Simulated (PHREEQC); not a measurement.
PHREEQC input (ion-association model, phreeqc.dat):

```
SOLUTION 1
  temp 25
  units mol/kgw
  pH 7 charge
  S(6) 0.0699
  Al 0.0106
  Mg 0.054
END
```

Output (species under 1e-10 mol/kgw left out):

```
Initial solution 1.

-----------------------------Solution composition------------------------------

	Elements           Molality       Moles

	Al                1.060e-02   1.060e-02
	Mg                5.400e-02   5.400e-02
	S(6)              6.990e-02   6.990e-02

----------------------------Description of solution----------------------------

                                       pH  =   4.356      Charge balance
                                       pe  =   4.000
    Specific Conductance (µS/cm,  25°C)  = 5502
                        Density (g/cm³)  =   1.00531
                               Volume (L)  =   1.00299
                        Activity of water  =   0.998
                 Ionic strength (mol/kgw)  =   1.284e-01
                       Mass of water (kg)  =   1.000e+00
                 Total alkalinity (eq/kg)  =   6.845e-12
                       Temperature (°C)  =  25.00
                  Electrical balance (eq)  =   6.153e-11
 Percent error, 100*(Cat-|An|)/(Cat+|An|)  =   0.00
                               Iterations  =  11
                                  Total H  = 1.110127e+02
                                  Total O  = 5.578593e+01

----------------------------Distribution of species----------------------------

                                               Log       Log       Log    mole V
   Species          Molality    Activity  Molality  Activity     Gamma  cm³/mol

   H+              5.410e-05   4.410e-05    -4.267    -4.356    -0.089      0.00
   OH-             3.087e-10   2.291e-10    -9.510    -9.640    -0.129     -3.66
   H2O             5.551e+01   9.984e-01     1.744    -0.001     0.000     18.07
Al            1.060e-02
   AlSO4+          7.078e-03   5.376e-03    -2.150    -2.270    -0.119     (0)
   Al(SO4)2-       2.430e-03   1.845e-03    -2.614    -2.734    -0.119     (0)
   Al+3            9.853e-04   1.566e-04    -3.006    -3.805    -0.799    -41.01
   AlOH+2          9.857e-05   3.522e-05    -4.006    -4.453    -0.447    -27.05
   Al(OH)2+        8.082e-06   6.249e-06    -5.092    -5.204    -0.112     (0)
   AlHSO4+2        6.058e-08   2.102e-08    -7.218    -7.677    -0.460     (0)
   Al(OH)3         2.023e-08   2.084e-08    -7.694    -7.681     0.013     (0)
   Al(OH)4-        1.171e-09   8.892e-10    -8.932    -9.051    -0.119     (0)
Mg            5.400e-02
   Mg+2            2.779e-02   1.061e-02    -1.556    -1.974    -0.418    -21.06
   MgSO4           2.621e-02   2.700e-02    -1.581    -1.569     0.013      5.84
   MgOH+           1.107e-09   8.722e-10    -8.956    -9.059    -0.104     (0)
S(6)          6.990e-02
   SO4-2           3.169e-02   1.085e-02    -1.499    -1.964    -0.465     15.75
   MgSO4           2.621e-02   2.700e-02    -1.581    -1.569     0.013      5.84
   AlSO4+          7.078e-03   5.376e-03    -2.150    -2.270    -0.119     (0)
   Al(SO4)2-       2.430e-03   1.845e-03    -2.614    -2.734    -0.119     (0)
   HSO4-           6.064e-05   4.654e-05    -4.217    -4.332    -0.115     40.57
   AlHSO4+2        6.058e-08   2.102e-08    -7.218    -7.677    -0.460     (0)

------------------------------Saturation indices-------------------------------

  Phase               SI** log IAP   log K(298 K,   1 atm)

  Al(OH)3(a)       -1.54      9.26   10.80  Al(OH)3
  Gibbsite          1.15      9.26    8.11  Al(OH)3
  H2(g)           -16.76    -19.86   -3.10  H2
  H2O(g)           -1.50     -0.00    1.50  H2O
  O2(g)           -49.77    -52.66   -2.89  O2

**For a gas, SI = log10(fugacity). Fugacity = pressure * phi / 1 atm.
  For ideal gases, phi = 1.
```

This is a speciation only: nothing precipitates in the calculation. Saturation is exceeded, for instance for Gibbsite (slow to form); the values hold only as long as no solid forms. Complexes and solids missing from the database can't appear. Rows of some solids may be left out of the saturation table. The pe isn't typed and stays at its default of 4, so the indices of metals, sulfur and redox gases mean little. The printed conductance leaves out ions that have no diffusion coefficient in the database.
